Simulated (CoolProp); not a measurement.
A single-stage vapour-compression cycle with R1234yf: evaporating at 251.15 K (dew point), condensing at 286.15 K (bubble point), superheat 8 K, subcooling 8 K, compressor efficiency 0.65, no pressure losses. Each further row changes one setting.

Computed with CoolProp (reference Helmholtz-energy equation of state, Lemmon 2022).

```
case                              cooling COP  pressure ratio  discharge temperature (K)  refrigerating effect (kJ/kg)  volumetric capacity (kJ/m³)
--------------------------------  -----------  --------------  -------------------------  ----------------------------  ---------------------------
as stated                                4.24            3.45                      305.4                           149                         1160
evaporating temperature 256.15 K            …            2.83                      303.3                           152                         1430
condensing temperature 281.15 K          5.07               …                          …                           156                         1210
subcooling 13 K                             …            3.45                      305.4                           156                         1210
superheat 18 K                           4.27            3.45                      315.9                           158                         1170
compressor efficiency 0.55                  …            3.45                      311.9                           149                         1160
```

Task: Some entries are withheld; supply them.

Result: 
- evaporating temperature 256.15 K, cooling COP: 5.15
- condensing temperature 281.15 K, pressure ratio: 2.95
- condensing temperature 281.15 K, discharge temperature (K): 299.5
- subcooling 13 K, cooling COP: 4.42
- compressor efficiency 0.55, cooling COP: 3.58
